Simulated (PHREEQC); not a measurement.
PHREEQC input (ion-association model, phreeqc.dat):

```
SOLUTION 1
  temp 35
  units mmol/kgw
  pH 3.74
  pe 10.9
  Na 6.1 charge
  K 0.192
  Ca 2.27
  Mg 0.304
  Cl 1.75
  S(6) 5.04
  Sr 0.15
  Pb 0.126
  B 0.051
  Ba 0.0145
END
```

Output (species under 1e-10 mol/kgw left out):

```
Initial solution 1.

-----------------------------Solution composition------------------------------

	Elements           Molality       Moles

	B                 5.100e-05   5.100e-05
	Ba                1.450e-05   1.450e-05
	Ca                2.270e-03   2.270e-03
	Cl                1.750e-03   1.750e-03
	K                 1.920e-04   1.920e-04
	Mg                3.040e-04   3.040e-04
	Na                5.641e-03   5.641e-03  Charge balance
	Pb                1.260e-04   1.260e-04
	S(6)              5.040e-03   5.040e-03
	Sr                1.500e-04   1.500e-04

----------------------------Description of solution----------------------------

                                       pH  =   3.740
                                       pe  =  10.900
    Specific Conductance (µS/cm,  35°C)  = 1527
                        Density (g/cm³)  =   0.99478
                               Volume (L)  =   1.00608
                        Activity of water  =   1.000
                 Ionic strength (mol/kgw)  =   1.661e-02
                       Mass of water (kg)  =   1.000e+00
                 Total alkalinity (eq/kg)  =  -2.679e-04
                       Temperature (°C)  =  35.00
                  Electrical balance (eq)  =   2.901e-17
 Percent error, 100*(Cat-|An|)/(Cat+|An|)  =   0.00
                               Iterations  =   9
                                  Total H  = 1.110129e+02
                                  Total O  = 5.552653e+01

----------------------------Distribution of species----------------------------

                                               Log       Log       Log    mole V
   Species          Molality    Activity  Molality  Activity     Gamma  cm³/mol

   H+              2.034e-04   1.820e-04    -3.692    -3.740    -0.048      0.00
   OH-             1.314e-10   1.149e-10    -9.881    -9.940    -0.058     -3.73
   H2O             5.551e+01   9.997e-01     1.744    -0.000     0.000     18.12
B             5.100e-05
   H3BO3           5.100e-05   5.120e-05    -4.292    -4.291     0.002     39.90
   H2BO3-          2.201e-10   1.932e-10    -9.657    -9.714    -0.057     (0)
Ba            1.450e-05
   Ba+2            8.303e-06   4.932e-06    -5.081    -5.307    -0.226    -11.95
   BaSO4           6.197e-06   6.220e-06    -5.208    -5.206     0.002     (0)
Ca            2.270e-03
   Ca+2            1.759e-03   1.065e-03    -2.755    -2.973    -0.218    -17.78
   CaSO4           5.103e-04   5.123e-04    -3.292    -3.290     0.002      7.83
   CaHSO4+         8.145e-07   7.149e-07    -6.089    -6.146    -0.057     (0)
Cl            1.750e-03
   Cl-             1.747e-03   1.529e-03    -2.758    -2.816    -0.058     18.36
   PbCl+           3.456e-06   3.033e-06    -5.461    -5.518    -0.057      8.34
   PbCl2           6.112e-09   6.135e-09    -8.214    -8.212     0.002     35.68
K             1.920e-04
   K+              1.881e-04   1.646e-04    -3.726    -3.784    -0.058      9.38
   KSO4-           3.905e-06   3.445e-06    -5.408    -5.463    -0.054     34.38
Mg            3.040e-04
   Mg+2            2.081e-04   1.272e-04    -3.682    -3.895    -0.214    -21.88
   MgSO4           9.593e-05   9.630e-05    -4.018    -4.016     0.002      6.17
Na            5.641e-03
   Na+             5.567e-03   4.897e-03    -2.254    -2.310    -0.056     -0.88
   NaSO4-          7.443e-05   6.567e-05    -4.128    -4.183    -0.054     14.19
Pb            1.260e-04
   Pb+2            6.606e-05   3.919e-05    -4.180    -4.407    -0.227    -15.36
   PbSO4           5.524e-05   5.545e-05    -4.258    -4.256     0.002     (0)
   PbCl+           3.456e-06   3.033e-06    -5.461    -5.518    -0.057      8.34
   Pb(SO4)2-2      1.234e-06   7.323e-07    -5.909    -6.135    -0.227     (0)
   PbCl2           6.112e-09   6.135e-09    -8.214    -8.212     0.002     35.68
   PbOH+           4.783e-09   4.198e-09    -8.320    -8.377    -0.057     (0)
S(6)          5.040e-03
   SO4-2           4.190e-03   2.516e-03    -2.378    -2.599    -0.221     15.88
   CaSO4           5.103e-04   5.123e-04    -3.292    -3.290     0.002      7.83
   MgSO4           9.593e-05   9.630e-05    -4.018    -4.016     0.002      6.17
   NaSO4-          7.443e-05   6.567e-05    -4.128    -4.183    -0.054     14.19
   HSO4-           6.363e-05   5.585e-05    -4.196    -4.253    -0.057     40.92
   PbSO4           5.524e-05   5.545e-05    -4.258    -4.256     0.002     (0)
   SrSO4           3.743e-05   3.758e-05    -4.427    -4.425     0.002     24.56
   BaSO4           6.197e-06   6.220e-06    -5.208    -5.206     0.002     (0)
   KSO4-           3.905e-06   3.445e-06    -5.408    -5.463    -0.054     34.38
   Pb(SO4)2-2      1.234e-06   7.323e-07    -5.909    -6.135    -0.227     (0)
   CaHSO4+         8.145e-07   7.149e-07    -6.089    -6.146    -0.057     (0)
Sr            1.500e-04
   Sr+2            1.126e-04   6.834e-05    -3.949    -4.165    -0.217    -17.70
   SrSO4           3.743e-05   3.758e-05    -4.427    -4.425     0.002     24.56

------------------------------Saturation indices-------------------------------

  Phase               SI** log IAP   log K(308 K,   1 atm)

  Anglesite         0.73     -7.01   -7.74  PbSO4
  Barite            1.85     -7.91   -9.75  BaSO4
  Celestite        -0.05     -6.76   -6.71  SrSO4
  Gypsum           -0.98     -5.57   -4.59  CaSO4:2H2O
  H2(g)           -29.35    -32.47   -3.12  H2
  H2O(g)           -1.26     -0.00    1.26  H2O
  Halite           -6.70     -5.13    1.58  NaCl
  O2(g)           -21.36    -24.31   -2.96  O2
  Pb(OH)2          -4.74      3.07    7.82  Pb(OH)2
  Sylvite          -7.55     -6.60    0.95  KCl

**For a gas, SI = log10(fugacity). Fugacity = pressure * phi / 1 atm.
  For ideal gases, phi = 1.
```

Precipitation was switched off in this run. The solution is supersaturated, for example in Barite, Anglesite, so a real one may precipitate; this is no full list. Rows of some solids may be left out of the saturation table. Solids whose constants lack an enthalpy keep their 25 °C log K in the table.
